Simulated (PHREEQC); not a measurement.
**Acid mine or pickling water: speciation**

A made-up water analysis in mg/L, 25 °C, pH 2.61, pe 9.9: Na 60; K 22.6; Ca 432; Mg 410; Cl 797; S(6) as SO4 1990; Li 13.3; Zn 105; Mn(2) 0.983; Sr 1.46.

Valence states are taken as typed.

All values are PHREEQC results (ion-association model, wateq4f.dat), not measurements.

Give the saturation index SI = log(IAP/K) of Gypsum (CaSO4:2H2O), Goslarite (ZnSO4:7H2O), Epsomite (MgSO4:7H2O), Celestite (SrSO4), before anything precipitates. Which could form?

Gypsum -0.26; Goslarite -3.74; Epsomite -2.52; Celestite -1.01. All of them are undersaturated. (pH 2.61.)
